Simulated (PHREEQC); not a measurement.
PHREEQC input (ion-association model, phreeqc.dat):

```
SOLUTION 1
  temp 25
  units mmol/kgw
  pH 7 charge
  F 4.82
  Na 0.12
  Si 0.0037
  Cl 0.23
END
```

Output (species under 1e-08 mol/kgw left out):

```
Initial solution 1.

-----------------------------Solution composition------------------------------

	Elements           Molality       Moles

	Cl                2.300e-04   2.300e-04
	F                 4.820e-03   4.820e-03
	Na                1.200e-04   1.200e-04
	Si                3.700e-06   3.700e-06

----------------------------Description of solution----------------------------

                                       pH  =   2.810      Charge balance
                                       pe  =   4.000
    Specific Conductance (µS/cm,  25°C)  = 649
                        Density (g/cm³)  =   0.99711
                               Volume (L)  =   1.00301
                        Activity of water  =   1.000
                 Ionic strength (mol/kgw)  =   1.741e-03
                       Mass of water (kg)  =   1.000e+00
                 Total alkalinity (eq/kg)  =  -4.930e-03
                       Temperature (°C)  =  25.00
                  Electrical balance (eq)  =  -2.558e-19
 Percent error, 100*(Cat-|An|)/(Cat+|An|)  =  -0.00
                               Iterations  =  16
                                  Total H  = 1.110173e+02
                                  Total O  = 5.550622e+01

----------------------------Distribution of species----------------------------

                                               Log       Log       Log    mole V
   Species          Molality    Activity  Molality  Activity     Gamma  cm³/mol

   H+              1.617e-03   1.548e-03    -2.791    -2.810    -0.019      0.00
   H2O             5.551e+01   9.999e-01     1.744    -0.000     0.000     18.07
Cl            2.300e-04
   Cl-             2.300e-04   2.195e-04    -3.638    -3.659    -0.020     18.08
F             4.820e-03
   HF              3.280e-03   3.281e-03    -2.484    -2.484     0.000     12.50
   F-              1.481e-03   1.413e-03    -2.829    -2.850    -0.020     -1.31
   HF2-            1.864e-05   1.779e-05    -4.730    -4.750    -0.020     22.07
   SiF6-2          3.656e-06   3.043e-06    -5.437    -5.517    -0.080     42.61
   NaF             9.309e-08   9.313e-08    -7.031    -7.031     0.000      7.26
Na            1.200e-04
   Na+             1.199e-04   1.145e-04    -3.921    -3.941    -0.020     -1.46
   NaF             9.309e-08   9.313e-08    -7.031    -7.031     0.000      7.26
Si            3.700e-06
   SiF6-2          3.656e-06   3.043e-06    -5.437    -5.517    -0.080     42.61
   H4SiO4          4.391e-08   4.392e-08    -7.357    -7.357     0.000     52.08

------------------------------Saturation indices-------------------------------

  Phase               SI** log IAP   log K(298 K,   1 atm)

  Chalcedony       -3.81     -7.36   -3.55  SiO2
  H2(g)           -13.67    -16.77   -3.10  H2
  H2O(g)           -1.50     -0.00    1.50  H2O
  Halite           -9.17     -7.60    1.57  NaCl
  O2(g)           -55.95    -58.84   -2.89  O2
  Quartz           -3.38     -7.36   -3.98  SiO2
  SiO2(a)          -4.65     -7.36   -2.71  SiO2

**For a gas, SI = log10(fugacity). Fugacity = pressure * phi / 1 atm.
  For ideal gases, phi = 1.
```

No solid was allowed to form. SiF6-2 is the database's only silicon fluoride. Rows of some solids may be left out of the saturation table. The pe isn't typed and stays at its default of 4, so the indices of metals, sulfur and redox gases mean little.
